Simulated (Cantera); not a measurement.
An adiabatic, constant-volume homogeneous reactor starts with CH₃OH : O₂ : N₂ = 1 : 0.75 : 2.82 (molar parts), at 1548 K and 41000 Pa.

Cantera simulation using GRI-Mech 3.0 (53 species, 325 reactions); the numbers are that mechanism's predictions, not measurements. GRI-Mech 3.0 was tuned for natural gas; its chemistry of methanol as a main component is partial and can be far from experiment.

One state of this run: T (K) = 2768; P (bar) = 0.955; x CH₃OH = <1e-12; x O₂ = 0.00115; x H₂O₂ = 7.89e-8; x CH₂O = 6.02e-9; x HCO = 3.27e-7; x H₂O = 0.200. x: mole fraction; the columns are a selection and need not sum to one.

**Question.** Which value of t (s) does it belong to?
(A) 4.38e-5
(B) 3.00e-6
(C) 1.15e-5
(D) 0.523

**Answer.** D, 0.523
